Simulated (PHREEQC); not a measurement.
PHREEQC input (Pitzer model, pitzer.dat):

```
SOLUTION 1
  temp 10
  units mmol/kgw
  pH 7 charge
  S(6) 45
  Cl 15.5
  Na 10
  K 5.5
END
```

Output (species under 1e-12 mol/kgw left out):

```
Initial solution 1.

-----------------------------Solution composition------------------------------

	Elements           Molality       Moles

	Cl                1.550e-02   1.550e-02
	K                 5.500e-03   5.500e-03
	Na                1.000e-02   1.000e-02
	S(6)              4.500e-02   4.500e-02

----------------------------Description of solution----------------------------

                                       pH  =   1.292      Charge balance
                                       pe  =   4.000
    Specific Conductance (µS/cm,  10°C)  = 16430
                        Density (g/cm³)  =   1.00356
                               Volume (L)  =   1.00184
                        Activity of water  =   0.998
                 Ionic strength (mol/kgw)  =   1.008e-01
                       Mass of water (kg)  =   1.000e+00
                 Total alkalinity (eq/kg)  =  -9.000e-02
                       Temperature (°C)  =  10.00
                  Electrical balance (eq)  =  -1.879e-10
 Percent error, 100*(Cat-|An|)/(Cat+|An|)  =  -0.00
                               Iterations  =  15
                         Gamma iterations  =   3
                      Osmotic coefficient  =   0.89269
                         Density of water  =   0.99970
                                  Total H  = 1.111024e+02
                                  Total O  = 5.568622e+01

----------------------------Distribution of species----------------------------

                                                    MacInnes  MacInnes
                                MacInnes       Log       Log       Log    mole V
   Species          Molality    Activity  Molality  Activity     Gamma  cm³/mol

   H+              6.517e-02   5.110e-02    -1.186    -1.292    -0.106      0.00
   H2O             5.551e+01   9.977e-01     1.744    -0.001     0.000     18.02
Cl            1.550e-02
   Cl-             1.550e-02   1.192e-02    -1.810    -1.924    -0.114     17.61
K             5.500e-03
   K+              5.500e-03   4.250e-03    -2.260    -2.372    -0.112      8.61
Na            1.000e-02
   Na+             1.000e-02   7.900e-03    -2.000    -2.102    -0.102     -2.06
S(6)          4.500e-02
   HSO4-           2.483e-02   1.959e-02    -1.605    -1.708    -0.103     39.13
   SO4-2           2.017e-02   6.038e-03    -1.695    -2.219    -0.524     13.25

------------------------------Saturation indices-------------------------------

  Phase               SI** log IAP   log K(283 K,   1 atm)

  Arcanite         -4.85     -6.96   -2.11  K2SO4
  Glaserite        -9.62    -13.66   -4.04  NaK3(SO4)2
  H2O(g)           -1.91     -0.00    1.91  H2O
  Halite           -5.57     -4.03    1.54  NaCl
  Mirabilite       -4.47     -6.43   -1.97  Na2SO4:10H2O
  Misenite        -31.45    -42.26  -10.81  K8H6(SO4)7
  Sylvite          -5.01     -4.30    0.71  KCl
  Thenardite       -6.20     -6.42   -0.23  Na2SO4

**For a gas, SI = log10(fugacity). Fugacity = pressure * phi / 1 atm.
  For ideal gases, phi = 1.
```

No solid was allowed to form. Constants without temperature data keep their 25 °C values here. Rows of some solids may be left out of the saturation table. The pe isn't typed and stays at its default of 4, so the indices of metals, sulfur and redox gases mean little. Solids whose constants lack an enthalpy keep their 25 °C log K in the table.
